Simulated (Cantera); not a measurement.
What does this Cantera script print?

```python
import numpy as np
import cantera as ct

gas = ct.Solution("gri30.yaml")
gas.TPX = 550, 13332, {'C2H6': 1, 'O2': 2.92, 'N2': 11}
flame = ct.FreeFlame(gas, width=0.16)
flame.set_refine_criteria(ratio=3, slope=0.08, curve=0.16)
flame.transport_model = "mixture-averaged"
flame.solve(loglevel=0, auto=True)
flame.transport_model = "multicomponent"
flame.soret_enabled = False
flame.solve(loglevel=0, refine_grid=True)
z, T = flame.grid, flame.T
thick = (T[-1] - T[0]) / np.gradient(T, z).max()
show = ['C2H6', 'O2', 'CH2O', 'NO', 'C2H4', 'H']
print(f"laminar burning velocity  {flame.velocity[0] * 100:.3f} cm/s")
print(f"burnt temperature         {T[-1]:.1f} K")
print(f"thermal thickness         {thick * 1e3:.4f} mm")
print(f"grid points               {len(z)}")
z0 = z[flame.heat_release_rate.argmax()]
print(f"{'z/mm':>9s}{'T/K':>9s}{'u/(m/s)':>9s}" + "".join(f"{s:>11s}" for s in show))
rows = []
for k in (-3, -2, -1.5, -1, -0.5, -0.25, 0, 0.25, 0.5, 1, 2, 4, 8):
    zz = z0 + k * thick
    rows.append([k * thick, np.interp(zz, z, T), np.interp(zz, z, flame.velocity),
                 *(np.interp(zz, z, flame.X[gas.species_index(s)]) for s in show)])
    print(f"{rows[-1][0] * 1e3:9.3f}{rows[-1][1]:9.1f}{rows[-1][2]:9.3f}" + "".join(f"{x:11.3e}" for x in rows[-1][3:]))
```

Output:

```
laminar burning velocity  143.612 cm/s
burnt temperature         2297.6 K
thermal thickness         1.9183 mm
grid points               162
     z/mm      T/K  u/(m/s)       C2H6         O2       CH2O         NO       C2H4          H
   -5.755    550.1    1.438  6.693e-02  1.954e-01  1.344e-07  2.658e-10  2.650e-07  1.336e-10
   -3.837    551.5    1.447  6.672e-02  1.946e-01  2.505e-06  3.806e-09  4.975e-06  9.569e-09
   -2.878    557.9    1.469  6.639e-02  1.933e-01  1.653e-05  2.107e-08  3.321e-05  1.296e-07
   -1.918    612.4    1.631  6.475e-02  1.872e-01  1.921e-04  2.124e-07  3.956e-04  2.608e-06
   -0.959   1016.4    2.798  4.674e-02  1.497e-01  1.769e-03  2.653e-06  4.023e-03  1.234e-04
   -0.480   1431.2    4.060  1.885e-02  1.053e-01  2.106e-03  6.653e-06  6.803e-03  1.183e-03
    0.000   1805.0    5.234  1.252e-03  5.744e-02  9.295e-04  1.431e-05  3.102e-03  5.803e-03
    0.480   1970.3    5.739  7.628e-06  2.866e-02  1.608e-04  2.582e-05  2.411e-04  1.148e-02
    0.959   2009.3    5.842  1.068e-08  1.668e-02  1.439e-05  3.524e-05  6.916e-06  1.507e-02
    1.918   2026.9    5.867  7.980e-14  1.044e-02  7.438e-08  4.316e-05  5.128e-09  1.757e-02
    3.837   2040.4    5.887  1.569e-18  8.781e-03  7.251e-11  4.713e-05  9.877e-14  1.806e-02
    7.673   2056.1    5.923 -1.095e-18  8.232e-03  5.963e-11  5.132e-05 -3.753e-18  1.730e-02
   15.347   2081.3    5.984 -1.421e-18  7.592e-03  6.069e-11  5.957e-05 -9.420e-18  1.574e-02
```

Computed with Cantera and GRI-Mech 3.0 (53 species, 325 reactions). Burning velocities carry a grid error of a few per cent, more on coarse grids.
